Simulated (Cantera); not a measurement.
Input (Python, Cantera) and output of one run.

```python
import numpy as np
import cantera as ct

gas_names = """
    C CO CO2 C2 C2O C3 C3O2 C4 C5 Fe FeC5O5 FeO O O2 O3
""".split()
cond_names = """
    C(gr) Fe(a) Fe(c) Fe(d) Fe(L) FeC5O5(L) FeO(s) FeO(L) Fe2O3(s) Fe3O4(s)
""".split()


def load(file, names, dense=False):
    # The tables refer to 1 bar. Condensed volumes are neglected.
    table = {s.name: s for s in ct.Species.list_from_file(file)}
    out = []
    for n in names:
        d = dict(table[n].input_data)
        d["thermo"] = dict(d["thermo"], **{"reference-pressure": 1e5})
        if dense:
            d["equation-of-state"] = {"model": "constant-volume", "density": "1e6 g/cm^3"}
        out.append(ct.Species.from_dict(d))
    return out


gas = ct.Solution(thermo="ideal-gas", species=load("nasa_gas.yaml", gas_names))
cond = {s.name: ct.Solution(thermo="fixed-stoichiometry", species=[s], name=s.name)
        for s in load("nasa_condensed.yaml", cond_names, dense=True)}
atoms = {
    'Fe3O4': {'Fe': 3, 'O': 4},
    'CO': {'C': 1, 'O': 1},
}
top_T = {'C(gr)': 4500, 'Fe2O3(s)': 1830, 'Fe3O4(s)': 1870}  # K; cautious upper limits of use, not melting points


def equilibrate(T, P, feed):
    n = {}
    for name, mol in feed.items():
        for a, k in atoms[name].items():
            n[a] = n.get(a, 0.0) + k * mol
    gas.TPX = T, P, n
    mass = sum(n.values()) * gas.mean_molecular_weight
    gas.equilibrate("TP")
    valid = [c for c in cond.values() if c.min_temp <= T <= top_T.get(c.name, c.max_temp)]
    mix = ct.Mixture([(gas, mass / gas.mean_molecular_weight)] + [(c, 0.0) for c in valid])
    mix.T, mix.P = T, P
    mix.equilibrate("TP", solver="vcs", rtol=1e-11, max_steps=5000)
    return mix


results = []
P = 130  # Pa
for T in [925, 1025, 1125, 1225, 1325, 1425, 1525, 1625, 1725, 1825, 1925, 2025, 2125, 2225]:
    for m in [0.85, 1.2, 1.7, 2.3, 3.2, 4.5, 6.3, 8.8, 12, 17]:
        feed = {'Fe3O4': 1, 'CO': m}  # mol
        mix = equilibrate(T, P, feed)
        results.append((T, P, feed, dict(zip(mix.species_names, mix.species_moles))))

for T, P, feed, n in results:
    print(f"{T:7g} {feed['CO']:10.4g}  " + (" + ".join(c for c in cond_names if n.get(c, 0) > 1e-12) or "gas only"))
```

It prints:

```
    925       0.85  FeO(s) + Fe3O4(s)
    925        1.2  FeO(s)
    925        1.7  FeO(s)
    925        2.3  FeO(s)
    925        3.2  FeO(s)
    925        4.5  Fe(a) + FeO(s)
    925        6.3  Fe(a) + FeO(s)
    925        8.8  Fe(a) + FeO(s)
    925         12  Fe(a) + FeO(s)
    925         17  Fe(a) + FeO(s)
   1025       0.85  FeO(s) + Fe3O4(s)
   1025        1.2  FeO(s)
   1025        1.7  FeO(s)
   1025        2.3  FeO(s)
   1025        3.2  FeO(s)
   1025        4.5  FeO(s)
   1025        6.3  Fe(a) + FeO(s)
   1025        8.8  Fe(a) + FeO(s)
   1025         12  Fe(a) + FeO(s)
   1025         17  Fe(a) + FeO(s)
   1125       0.85  FeO(s) + Fe3O4(s)
   1125        1.2  FeO(s)
   1125        1.7  FeO(s)
   1125        2.3  FeO(s)
   1125        3.2  FeO(s)
   1125        4.5  FeO(s)
   1125        6.3  Fe(a) + FeO(s)
   1125        8.8  Fe(a) + FeO(s)
   1125         12  Fe(a) + FeO(s)
   1125         17  Fe(a) + FeO(s)
   1225       0.85  FeO(s) + Fe3O4(s)
   1225        1.2  FeO(s)
   1225        1.7  FeO(s)
   1225        2.3  FeO(s)
   1225        3.2  FeO(s)
   1225        4.5  FeO(s)
   1225        6.3  Fe(c) + FeO(s)
   1225        8.8  Fe(c) + FeO(s)
   1225         12  Fe(c) + FeO(s)
   1225         17  Fe(c) + FeO(s)
   1325       0.85  FeO(s) + Fe3O4(s)
   1325        1.2  FeO(s)
   1325        1.7  FeO(s)
   1325        2.3  FeO(s)
   1325        3.2  FeO(s)
   1325        4.5  FeO(s)
   1325        6.3  FeO(s)
   1325        8.8  Fe(c) + FeO(s)
   1325         12  Fe(c) + FeO(s)
   1325         17  Fe(c) + FeO(s)
   1425       0.85  FeO(s) + Fe3O4(s)
   1425        1.2  FeO(s)
   1425        1.7  FeO(s)
   1425        2.3  FeO(s)
   1425        3.2  FeO(s)
   1425        4.5  FeO(s)
   1425        6.3  FeO(s)
   1425        8.8  Fe(c) + FeO(s)
   1425         12  Fe(c) + FeO(s)
   1425         17  Fe(c) + FeO(s)
   1525       0.85  FeO(s) + Fe3O4(s)
   1525        1.2  FeO(s)
   1525        1.7  FeO(s)
   1525        2.3  FeO(s)
   1525        3.2  FeO(s)
   1525        4.5  FeO(s)
   1525        6.3  FeO(s)
   1525        8.8  Fe(c) + FeO(s)
   1525         12  Fe(c) + FeO(s)
   1525         17  Fe(c) + FeO(s)
   1625       0.85  FeO(s) + Fe3O4(s)
   1625        1.2  FeO(s)
   1625        1.7  FeO(s)
   1625        2.3  FeO(s)
   1625        3.2  FeO(s)
   1625        4.5  FeO(s)
   1625        6.3  FeO(s)
   1625        8.8  Fe(c) + FeO(s)
   1625         12  Fe(c) + FeO(s)
   1625         17  Fe(c) + FeO(s)
   1725       0.85  FeO(L) + Fe3O4(s)
   1725        1.2  FeO(L)
   1725        1.7  FeO(L)
   1725        2.3  FeO(L)
   1725        3.2  FeO(L)
   1725        4.5  FeO(L)
   1725        6.3  FeO(L)
   1725        8.8  FeO(L)
   1725         12  Fe(d) + FeO(L)
   1725         17  Fe(d) + FeO(L)
   1825       0.85  FeO(L) + Fe3O4(s)
   1825        1.2  FeO(L)
   1825        1.7  FeO(L)
   1825        2.3  FeO(L)
   1825        3.2  FeO(L)
   1825        4.5  FeO(L)
   1825        6.3  FeO(L)
   1825        8.8  FeO(L)
   1825         12  FeO(L)
   1825         17  Fe(L) + FeO(L)
   1925       0.85  FeO(L)
   1925        1.2  FeO(L)
   1925        1.7  FeO(L)
   1925        2.3  FeO(L)
   1925        3.2  FeO(L)
   1925        4.5  FeO(L)
   1925        6.3  FeO(L)
   1925        8.8  FeO(L)
   1925         12  FeO(L)
   1925         17  FeO(L)
   2025       0.85  FeO(L)
   2025        1.2  FeO(L)
   2025        1.7  FeO(L)
   2025        2.3  FeO(L)
   2025        3.2  FeO(L)
   2025        4.5  FeO(L)
   2025        6.3  FeO(L)
   2025        8.8  FeO(L)
   2025         12  FeO(L)
   2025         17  FeO(L)
   2125       0.85  FeO(L)
   2125        1.2  FeO(L)
   2125        1.7  FeO(L)
   2125        2.3  FeO(L)
   2125        3.2  FeO(L)
   2125        4.5  FeO(L)
   2125        6.3  FeO(L)
   2125        8.8  FeO(L)
   2125         12  gas only
   2125         17  gas only
   2225       0.85  FeO(L)
   2225        1.2  FeO(L)
   2225        1.7  FeO(L)
   2225        2.3  FeO(L)
   2225        3.2  FeO(L)
   2225        4.5  FeO(L)
   2225        6.3  gas only
   2225        8.8  gas only
   2225         12  gas only
   2225         17  gas only
```

These are equilibrium values from Cantera (NASA tables, ideal gas, pure condensed phases), not measurements of a reactor. Each liquid is taken as pure. Mutual solubility and eutectic melting of coexisting phases are not modelled. The tables' stoichiometric FeO is somewhat more stable than real wüstite, so its field is too wide. FeO: taken at fixed stoichiometry.
